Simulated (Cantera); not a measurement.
Cantera run:

```python
import numpy as np
import cantera as ct

gas_names = """
    O
""".split()
cond_names = """
    Si2N2O(s) Si(cr) Si(L) Si3N4(a)
""".split()


# ... load() reads the species with a 1 bar reference pressure and builds the phases ...
species = {s.name: s for s in load("nasa_gas.yaml", gas_names) + load("nasa_condensed.yaml", cond_names)}
# Each term lists the table entries of one substance; the one whose range holds T is used.
reactions = {
    '2 Si2N2O = Si + 2 O(g) + Si3N4':
        [(-2, ['Si2N2O(s)']), (1, ['Si(cr)', 'Si(L)']), (2, ['O']), (1, ['Si3N4(a)'])],
}


def pick(names, T):
    return next(species[n] for n in names if species[n].thermo.min_temp <= T <= species[n].thermo.max_temp)


results = []
for label, terms in reactions.items():
    print(label)
    print("     T/K   dH/kJ  dS/(J/K)   dG/kJ   log10 K")
    for T in [300, 548, 698, 848, 998, 1148, 1298, 1448, 1598, 1748, 1898, 2048]:
        used = [(nu, pick(names, T)) for nu, names in terms]
        dH = sum(nu * s.thermo.h(T) for nu, s in used) / 1e6
        dS = sum(nu * s.thermo.s(T) for nu, s in used) / 1e3
        dG = dH - T * dS / 1e3
        logK = -dG * 1e6 / (ct.gas_constant * T * np.log(10))
        results.append((label, T, dH, dS, dG, logK, [s.name for _, s in used]))
        print(f"{T:8g} {dH:8.1f} {dS:8.1f} {dG:8.1f} {logK:8.2f}")
```

It prints:

```
2 Si2N2O = Si + 2 O(g) + Si3N4
     T/K   dH/kJ  dS/(J/K)   dG/kJ   log10 K
     300   1648.6    362.0   1540.0  -268.13
     548   1648.3    362.8   1449.5  -138.17
     698   1645.3    357.9   1395.5  -104.43
     848   1642.9    354.8   1342.1   -82.67
     998   1641.4    353.1   1289.0   -67.46
    1148   1639.9    351.7   1236.1   -56.24
    1298   1638.9    350.9   1183.4   -47.62
    1448   1638.0    350.2   1130.9   -40.79
    1598   1637.1    349.6   1078.4   -35.25
    1748   1686.1    378.7   1024.2   -30.61
    1898   1684.5    377.7    967.5   -26.63
    2048   1682.4    376.7    910.9   -23.23
```

Source: NASA polynomial tables (part measured, part estimated), evaluated in Cantera. Condensed species are held in their standard states even where they would react or evaporate.
